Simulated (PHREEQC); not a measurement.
PHREEQC input (ion-association model, wateq4f.dat):

```
SOLUTION 1
  temp 25
  units mol/kgw
  pH 7 charge
  B 0.13
  F 0.52
  Cu(2) 0.065
  Cl 4e-05
  S(6) 0.11
  Na 0.22
END
```

Output (species under 1e-12 mol/kgw left out):

```
Initial solution 1.

-----------------------------Solution composition------------------------------

	Elements           Molality       Moles

	B                 1.300e-01   1.300e-01
	Cl                4.000e-05   4.000e-05
	Cu(2)             6.500e-02   6.500e-02
	F                 5.200e-01   5.200e-01
	Na                2.200e-01   2.200e-01
	S(6)              1.100e-01   1.100e-01

----------------------------Description of solution----------------------------

                                       pH  =   2.829      Charge balance
                                       pe  =   4.000
                        Activity of water  =   0.992
                 Ionic strength (mol/kgw)  =   3.821e-01
                       Mass of water (kg)  =   1.000e+00
                 Total alkalinity (eq/kg)  =  -3.900e-01
                       Temperature (°C)  =  25.00
                  Electrical balance (eq)  =   2.356e-13
 Percent error, 100*(Cat-|An|)/(Cat+|An|)  =   0.00
                               Iterations  =  12
                                  Total H  = 1.110361e+02
                                  Total O  = 5.595805e+01

----------------------------Distribution of species----------------------------

                                               Log       Log       Log    mole V
   Species          Molality    Activity  Molality  Activity     Gamma  cm³/mol

   H+              1.918e-03   1.484e-03    -2.717    -2.829    -0.112      0.00
   OH-             1.023e-11   6.690e-12   -10.990   -11.175    -0.184     (0)
   H2O             5.551e+01   9.916e-01     1.744    -0.004     0.000     18.07
B             1.300e-01
   BF4-            1.215e-01   7.506e-02    -0.915    -1.125    -0.209     (0)
   BF3OH-          6.265e-03   3.871e-03    -2.203    -2.412    -0.209     (0)
   BF2(OH)2-       1.201e-03   7.418e-04    -2.921    -3.130    -0.209     (0)
   H3BO3           1.052e-03   1.149e-03    -2.978    -2.940     0.038     (0)
   BF(OH)3-        2.354e-06   1.454e-06    -5.628    -5.837    -0.209     (0)
   H2BO3-          7.210e-10   4.455e-10    -9.142    -9.351    -0.209     (0)
Cl            4.000e-05
   Cl-             3.897e-05   2.583e-05    -4.409    -4.588    -0.179     (0)
   CuCl+           1.033e-06   6.921e-07    -5.986    -6.160    -0.174     (0)
   CuCl2           8.792e-12   9.601e-12   -11.056   -11.018     0.038     (0)
Cu(2)         6.500e-02
   Cu+2            3.686e-02   9.955e-03    -1.433    -2.002    -0.568     (0)
   CuSO4           2.735e-02   2.987e-02    -1.563    -1.525     0.038     (0)
   CuF+            7.887e-04   5.762e-04    -3.103    -3.239    -0.136     (0)
   CuCl+           1.033e-06   6.921e-07    -5.986    -6.160    -0.174     (0)
   CuOH+           9.930e-08   6.652e-08    -7.003    -7.177    -0.174     (0)
   Cu2(OH)2+2      6.800e-09   1.936e-09    -8.168    -8.713    -0.545     (0)
   Cu(OH)2         8.506e-11   9.288e-11   -10.070   -10.032     0.038     (0)
   CuCl2           8.792e-12   9.601e-12   -11.056   -11.018     0.038     (0)
F             5.200e-01
   BF4-            1.215e-01   7.506e-02    -0.915    -1.125    -0.209     (0)
   HF              6.482e-03   7.078e-03    -2.188    -2.150     0.038     (0)
   BF3OH-          6.265e-03   3.871e-03    -2.203    -2.412    -0.209     (0)
   F-              4.862e-03   3.181e-03    -2.313    -2.497    -0.184     (0)
   BF2(OH)2-       1.201e-03   7.418e-04    -2.921    -3.130    -0.209     (0)
   CuF+            7.887e-04   5.762e-04    -3.103    -3.239    -0.136     (0)
   NaF             2.453e-04   2.679e-04    -3.610    -3.572     0.038     (0)
   HF2-            1.320e-04   8.638e-05    -3.879    -4.064    -0.184     (0)
   H2F2            1.196e-04   1.306e-04    -3.922    -3.884     0.038     (0)
   BF(OH)3-        2.354e-06   1.454e-06    -5.628    -5.837    -0.209     (0)
Na            2.200e-01
   Na+             2.045e-01   1.464e-01    -0.689    -0.835    -0.145     (0)
   NaSO4-          1.524e-02   1.078e-02    -1.817    -1.967    -0.150     (0)
   NaF             2.453e-04   2.679e-04    -3.610    -3.572     0.038     (0)
S(6)          1.100e-01
   SO4-2           6.431e-02   1.470e-02    -1.192    -1.833    -0.641     (0)
   CuSO4           2.735e-02   2.987e-02    -1.563    -1.525     0.038     (0)
   NaSO4-          1.524e-02   1.078e-02    -1.817    -1.967    -0.150     (0)
   HSO4-           3.098e-03   2.120e-03    -2.509    -2.674    -0.165     (0)

------------------------------Saturation indices-------------------------------

  Phase               SI** log IAP   log K(298 K,   1 atm)

  Antlerite        -4.83      3.46    8.29  Cu3(OH)4SO4
  Atacamite        -7.46     -0.12    7.34  Cu2(OH)3Cl
  Brochantite      -8.23      7.11   15.34  Cu4(OH)6SO4
  Chalcanthite     -1.21     -3.85   -2.64  CuSO4:5H2O
  Cu(OH)2          -4.99      3.65    8.64  Cu(OH)2
  CuF2             -6.38     -7.00   -0.62  CuF2
  CuF2:2H2O        -2.45     -7.00   -4.55  CuF2:2H2O
  CuOCuSO4        -11.71     -0.18   11.53  CuO:CuSO4
  CuSO4            -6.84     -3.83    3.01  CuSO4
  H2(g)           -13.66    -16.81   -3.15  H2
  H2O(g)           -1.51     -0.00    1.51  H2O
  Halite           -7.00     -5.42    1.58  NaCl
  Langite          -9.68      7.11   16.79  Cu4(OH)6SO4:H2O
  Melanothallite  -14.91    -11.18    3.73  CuCl2
  Mirabilite       -2.42     -3.54   -1.11  Na2SO4:10H2O
  O2(g)           -55.88    -58.77   -2.89  O2
  Tenorite         -3.97      3.65    7.62  CuO
  Thenardite       -3.32     -3.50   -0.18  Na2SO4

**For a gas, SI = log10(fugacity). Fugacity = pressure * phi / 1 atm.
  For ideal gases, phi = 1.
```

No solid was allowed to form. Real BF4- forms and hydrolyses slowly; the run takes it at equilibrium. Rows of some solids may be left out of the saturation table. The pe isn't typed and stays at its default of 4, so the indices of metals, sulfur and redox gases mean little.
